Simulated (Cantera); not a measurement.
A closed system holds: 1 mol SiC, 0.9 mol CO2, 83 mol N2, at 977 °C and 4.10 Pa.

Method: chemical equilibrium by Gibbs-energy minimisation in Cantera with the NASA 1993 tables (ideal gas, pure condensed phases). Candidate condensed phases: C, Si, SiC, SiO2, Si2N2O, Si3N4; 34 gas species. N2 is the only nitrogen source here; it is nearly inert below about 1500 K, so the nitride shown seldom forms there in practice. Mutual solubility and eutectic melting of coexisting phases are not modelled. The numbers say what is thermodynamically allowed, not how fast it happens.

Base state: N2 0.982, CO 0.0178, SiO 1.55e-5 (mole fractions); condensed: SiC(s) + Si2N2O(s).

### Question
What changes in the equilibrium state with this change: CO2 from 0.9 to 1.2 mol?

### Answer
| species | before | after |
|---|---|---|
| N2 | 0.982 | 0.976 |
| CO | 0.0178 | 0.0236 |
| SiO | 1.55e-5 | 1.70e-5 |
| SiC(s), mol | 0.400 | 0.200 |
| Si2N2O(s), mol | 0.299 | 0.399 |

### Question
What changes in the equilibrium state with this change: CO2 from 0.9 to 0.056 mol?

### Answer
```csv
species,before,after
N2,0.982,0.999
CO,0.0178,0.00112
SiO,1.55e-5,6.08e-6
"SiC(s), mol",0.400,0.963
"Si2N2O(s), mol",0.299,0.0183
```
